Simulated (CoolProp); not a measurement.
The fluid at 385.23 K and 4.83 MPa (liquid) is heated at constant pressure to 476.9 K. The same conditions are run with several fluids, on thermodynamics alone (safety and materials aside).

Values from CoolProp's reference Helmholtz-energy equation of state of each fluid (acetone: Lemmon 2006; decamethyltetrasiloxane (MD2M): Thol 2017; water: Wagner 2002).

### Question
Rank acetone, decamethyltetrasiloxane (MD2M), water by heat (kJ/kg), highest first.

### Answer
water (397), acetone (245), decamethyltetrasiloxane (MD2M) (184)

```json
[
 {"fluid": "acetone", "final density (kg/m³)": "529"},
 {"fluid": "decamethyltetrasiloxane (MD2M)", "final density (kg/m³)": "681"},
 {"fluid": "water", "final density (kg/m³)": "863"}
]
```
